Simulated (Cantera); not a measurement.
Source: NASA polynomial tables (part measured, part estimated), evaluated in Cantera. Values are per mole of reaction as written; species without (g) are pure solids or liquids, kept so even where they would boil at 1 bar.

7 H2O2(g) + 2 CrN ⇌ Cr2O3 + 2 NO2(g) + 7 H2O(g)

```csv
T (K),ΔH° (kJ),ΔS° (J/K),ΔG° (kJ),log10 K
300,(withheld),(withheld),(withheld),(withheld)
375,-1568.9,171.3,-1633.2,227.48
475,(withheld),(withheld),(withheld),(withheld)
575,-1568.2,173.1,-1667.8,151.50
675,-1569.2,171.6,-1685.0,130.39
775,-1570.6,169.6,-1702.1,114.72
875,-1572.3,167.6,-1718.9,102.61
975,(withheld),(withheld),(withheld),(withheld)
1075,-1576.4,163.4,-1752.0,85.13
```

Question: Some entries are withheld; supply them.

Answer: 
- 300, ΔH° (kJ): -1570.7
- 300, ΔS° (J/K): 166.0
- 300, ΔG° (kJ): -1620.5
- 300, log10 K: 282.14
- 475, ΔH° (kJ): -1568.0
- 475, ΔS° (J/K): 173.5
- 475, ΔG° (kJ): -1650.4
- 475, log10 K: 181.49
- 975, ΔH° (kJ): -1574.2
- 975, ΔS° (J/K): 165.5
- 975, ΔG° (kJ): -1735.6
- 975, log10 K: 92.98
